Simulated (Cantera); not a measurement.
A counterflow diffusion flame at 1.01 bar, nozzles 20 mm apart: fuel side 100 % C₂H₄ at 500 K, oxidiser side 21.0 % O₂, 79.0 % N₂ at 525 K, fuel mass flux 0.97 times the oxidiser's; mixture-averaged transport, no radiation.

Detailed kinetics in Cantera: GRI-Mech 3.0 (53 species, 325 reactions). GRI-Mech 3.0 was tuned for natural gas; its chemistry of ethylene as a main component is partial and can be far from experiment. GRI-Mech 3.0 has no aromatics or soot, which form on the fuel side of real flames. The maximum strain rate includes the flame's own expansion and is several times the mean.

x: mole fraction; the columns are a selection and need not sum to one.

| oxidiser flux (kg/m²/s) | max strain (1/s) | mean strain (1/s) | T max (K) | peak x OH | peak x H | peak x NO | peak x CO | peak x C₂H₂ |
|---|---|---|---|---|---|---|---|---|
| 0.25 | 218 | 36.4 | 2253 | 0.00946 | 0.00548 | 0.000480 | 0.103 | 0.0918 |
| 0.39 | 328 | 56.8 | 2229 | 0.00941 | 0.00592 | 0.000447 | 0.101 | 0.0906 |
| 0.61 | ? | 88.8 | 2207 | 0.00935 | 0.00638 | 0.000415 | 0.0986 | 0.0894 |
| 0.95 | 746 | 138 | 2187 | 0.00928 | 0.00687 | 0.000380 | 0.0971 | 0.0888 |
| 1.5 | 1140 | 218 | 2160 | 0.00905 | 0.00732 | 0.000333 | 0.0956 | 0.0870 |
| 2.3 | ? | 335 | 2129 | 0.00868 | 0.00767 | ? | 0.0946 | 0.0846 |
| 3.6 | 2530 | 524 | 2092 | 0.00818 | 0.00792 | 0.000221 | 0.0946 | 0.0813 |

Question: Complete the blanks.

Answer: 
- 0.61, max strain (1/s): 495
- 2.3, max strain (1/s): 1680
- 2.3, peak x NO: 0.000281
